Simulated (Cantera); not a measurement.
Predominance diagram of Ba at 1625 K against the partial pressures of O2 and F2 (log10, bar). Standard-state values (1 bar) from the NASA 1993 polynomials, evaluated with Cantera. Candidates: Ba(l), BaF2(s), BaO(s). Only these pure phases compete in this equilibrium. Not in the tables: the peroxide, oxide halides.

```
log p(F2) \ log p(O2)
        columns: -12, -11.4, -10.8, -10.1, -9.5, -8.9, -8.3, -7.7, -7, -6.4, -5.8, -5.2, -4.6, -4, -3.3, -2.7, -2.1, -1.5, -0.9, -0.2, 0.4, 1
      1  A A A A A A A A A A A A A A A A A A A A A A
   -0.8  B B B B B B B B B B B B B B B B B B B B B B
   -2.7  B B B B B B B B B B B B B B B B B B B B B B
   -4.5  B B B B B B B B B B B B B B B B B B B B B B
   -6.3  B B B B B B B B B B B B B B B B B B B B B B
   -8.2  B B B B B B B B B B B B B B B B B B B B B B
    -10  B B B B B B B B B B B B B B B B B B B B B B
  -11.8  B B B B B B B B B B B B B B B B B B B B B B
  -13.7  B B B B B B B B B B B B B B B B B B B B B B
  -15.5  B B B B B B B B B B B B B B B B B B B B B B
  -17.3  B B B B B B B B B B B B B B B B B B B B B B
  -19.2  B B B B B B B B B B B B B B B C C C C C C C
    -21  B B B B B B B B B B C C C C C C C C C C C C
```

A: out of reach (another gas would pass 10 bar, or a non-metal would condense); B: BaF2(s); C: BaO(s).
